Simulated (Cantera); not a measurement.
Predominance diagram of Ti at 1225 K against the partial pressures of O2 and CO (log10, bar). Cantera with NASA thermochemical tables; ideal gases at 1 bar, condensed phases pure. Candidates: Ti(β), TiC(s), TiO(s), TiO2(rutile), Ti2O3(s), Ti3O5(s), Ti4O7(s). Only these pure phases compete in this equilibrium. TiC, TiO: taken at fixed stoichiometry. Not in the tables: Magnéli phases beyond Ti4O7, TiC-TiO solid solutions.

**Question.** Which phase is stable at these pairs, and which metal-bearing vapour leads over it? (-30.4, -6.5); (-28.9, -5.4); (-15.2, -7.6); (-21.3, -3.2); (-4.6, -7.6); (-35, -11.9); (-4.6, -10.8)

**Answer.** 
```json
[
 {"log p(O2)": "-30.4", "log p(CO)": "-6.5", "phase": "TiC(s)", "chief vapour": "Ti", "log p (bar)": "-19.1"},
 {"log p(O2)": "-28.9", "log p(CO)": "-5.4", "phase": "TiC(s)", "chief vapour": "TiO", "log p (bar)": "-18.8"},
 {"log p(O2)": "-15.2", "log p(CO)": "-7.6", "phase": "TiO2(rutile)", "chief vapour": "TiO2", "log p (bar)": "-16.8"},
 {"log p(O2)": "-21.3", "log p(CO)": "-3.2", "phase": "Ti4O7(s)", "chief vapour": "TiO2", "log p (bar)": "-16.9"},
 {"log p(O2)": "-4.6", "log p(CO)": "-7.6", "phase": "TiO2(rutile)", "chief vapour": "TiO2", "log p (bar)": "-16.8"},
 {"log p(O2)": "-35", "log p(CO)": "-11.9", "phase": "TiC(s)", "chief vapour": "Ti", "log p (bar)": "-16.0"},
 {"log p(O2)": "-4.6", "log p(CO)": "-10.8", "phase": "TiO2(rutile)", "chief vapour": "TiO2", "log p (bar)": "-16.8"}
]
```
